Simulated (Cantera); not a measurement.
Input (Python, Cantera) and output of one run.

```python
import numpy as np
import cantera as ct

gas_names = """
    CL H2 HCL
""".split()
cond_names = """
    TiCL4(L) Ti(a) Ti(b) Ti(L) TiCL2(s)
""".split()


# ... load() reads the species with a 1 bar reference pressure and builds the phases ...
species = {s.name: s for s in load("nasa_gas.yaml", gas_names) + load("nasa_condensed.yaml", cond_names)}
# Each term lists the table entries of one substance; the one whose range holds T is used.
reactions = {
    'TiCl4 = Ti + 4 Cl(g)':
        [(-1, ['TiCL4(L)']), (1, ['Ti(a)', 'Ti(b)', 'Ti(L)']), (4, ['CL'])],
    'H2(g) + TiCl2 = Ti + 2 HCl(g)':
        [(-1, ['H2']), (-1, ['TiCL2(s)']), (1, ['Ti(a)', 'Ti(b)', 'Ti(L)']), (2, ['HCL'])],
}


def pick(names, T):
    return next(species[n] for n in names if species[n].thermo.min_temp <= T <= species[n].thermo.max_temp)


results = []
for label, terms in reactions.items():
    print(label)
    print("     T/K   dH/kJ  dS/(J/K)   dG/kJ   log10 K")
    for T in [425, 450, 475, 500, 525, 550]:
        used = [(nu, pick(names, T)) for nu, names in terms]
        dH = sum(nu * s.thermo.h(T) for nu, s in used) / 1e6
        dS = sum(nu * s.thermo.s(T) for nu, s in used) / 1e3
        dG = dH - T * dS / 1e3
        logK = -dG * 1e6 / (ct.gas_constant * T * np.log(10))
        results.append((label, T, dH, dS, dG, logK, [s.name for _, s in used]))
        print(f"{T:8g} {dH:8.1f} {dS:8.1f} {dG:8.1f} {logK:8.2f}")
```

Result:

```
TiCl4 = Ti + 4 Cl(g)
     T/K   dH/kJ  dS/(J/K)   dG/kJ   log10 K
     425   1285.5    428.1   1103.5  -135.63
     450   1284.7    426.4   1092.8  -126.85
     475   1284.0    424.8   1082.2  -119.01
     500   1283.3    423.4   1071.6  -111.95
     525   1282.6    422.0   1061.0  -105.57
     550   1281.9    420.6   1050.5   -99.77
H2(g) + TiCl2 = Ti + 2 HCl(g)
     T/K   dH/kJ  dS/(J/K)   dG/kJ   log10 K
     425    328.7    180.5    252.0   -30.97
     450    328.3    179.5    247.5   -28.73
     475    327.8    178.5    243.0   -26.72
     500    327.3    177.5    238.6   -24.92
     525    326.8    176.5    234.1   -23.30
     550    326.3    175.6    229.7   -21.82
```

Source: NASA polynomial tables (part measured, part estimated), evaluated in Cantera. Condensed species are held in their standard states even where they would react or evaporate.
